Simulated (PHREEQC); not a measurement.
PHREEQC input (ion-association model, wateq4f.dat):

```
SOLUTION 1
  temp 61
  units mol/kgw
  pH 7 charge
  S(6) 0.087
  Zn 0.003
  B 0.00018
END
```

Output (species under 1e-12 mol/kgw left out):

```
Initial solution 1.

-----------------------------Solution composition------------------------------

	Elements           Molality       Moles

	B                 1.800e-04   1.800e-04
	S(6)              8.700e-02   8.700e-02
	Zn                3.000e-03   3.000e-03

----------------------------Description of solution----------------------------

                                       pH  =   1.128      Charge balance
                                       pe  =   4.000
                        Activity of water  =   0.997
                 Ionic strength (mol/kgw)  =   1.079e-01
                       Mass of water (kg)  =   1.000e+00
                 Total alkalinity (eq/kg)  =  -1.680e-01
                       Temperature (°C)  =  61.00
                  Electrical balance (eq)  =   2.340e-13
 Percent error, 100*(Cat-|An|)/(Cat+|An|)  =   0.00
                               Iterations  =   9
                                  Total H  = 1.111810e+02
                                  Total O  = 5.585476e+01

----------------------------Distribution of species----------------------------

                                               Log       Log       Log    mole V
   Species          Molality    Activity  Molality  Activity     Gamma  cm³/mol

   H+              9.161e-02   7.440e-02    -1.038    -1.128    -0.090      0.00
   OH-             1.768e-12   1.311e-12   -11.752   -11.882    -0.130     (0)
   H2O             5.551e+01   9.969e-01     1.744    -0.001     0.000     18.33
B             1.800e-04
   H3BO3           1.800e-04   1.845e-04    -3.745    -3.734     0.011     (0)
   H2BO3-          3.548e-12   2.565e-12   -11.450   -11.591    -0.141     (0)
S(6)          8.700e-02
   HSO4-           7.639e-02   5.792e-02    -1.117    -1.237    -0.120     (0)
   SO4-2           9.730e-03   3.311e-03    -2.012    -2.480    -0.468     (0)
   ZnSO4           7.772e-04   7.967e-04    -3.109    -3.099     0.011     (0)
   Zn(SO4)2-2      4.944e-05   1.674e-05    -4.306    -4.776    -0.470     (0)
Zn            3.000e-03
   Zn+2            2.173e-03   8.017e-04    -2.663    -3.096    -0.433     (0)
   ZnSO4           7.772e-04   7.967e-04    -3.109    -3.099     0.011     (0)
   Zn(SO4)2-2      4.944e-05   1.674e-05    -4.306    -4.776    -0.470     (0)
   ZnOH+           1.765e-10   1.347e-10    -9.753    -9.871    -0.118     (0)

------------------------------Saturation indices-------------------------------

  Phase               SI** log IAP   log K(334 K,   1 atm)

  Bianchite        -3.81     -5.58   -1.78  ZnSO4:6H2O
  Goslarite        -3.89     -5.59   -1.70  ZnSO4:7H2O
  H2(g)           -10.26    -13.55   -3.29  H2
  H2O(g)           -0.68     -0.00    0.68  H2O
  O2(g)           -51.86    -54.92   -3.07  O2
  Zincite(c)      -10.25     -0.84    9.41  ZnO
  Zincosite        -7.07     -5.58    1.49  ZnSO4
  Zn(OH)2-a       -13.29     -0.84   12.45  Zn(OH)2
  Zn(OH)2-b       -12.59     -0.84   11.75  Zn(OH)2
  Zn(OH)2-c       -13.04     -0.84   12.20  Zn(OH)2
  Zn(OH)2-e       -12.34     -0.84   11.50  Zn(OH)2
  Zn(OH)2-g       -12.55     -0.84   11.71  Zn(OH)2
  Zn2(OH)2SO4     -13.92     -6.42    7.50  Zn2(OH)2SO4
  Zn3O(SO4)2      -26.12    -11.99   14.12  ZnO:2ZnSO4
  Zn4(OH)6SO4     -36.50     -8.10   28.40  Zn4(OH)6SO4
  ZnMetal         -33.95    -11.10   22.85  Zn
  ZnO(a)          -12.15     -0.84   11.31  ZnO
  ZnSO4:H2O        -4.17     -5.58   -1.41  ZnSO4:H2O

**For a gas, SI = log10(fugacity). Fugacity = pressure * phi / 1 atm.
  For ideal gases, phi = 1.
```

No solid was allowed to form. Species that the database lacks are ignored. Constants without temperature data keep their 25 °C values here. Rows of some solids may be left out of the saturation table. The pe isn't typed and stays at its default of 4, so the indices of metals, sulfur and redox gases mean little. Solids whose constants lack an enthalpy keep their 25 °C log K in the table.
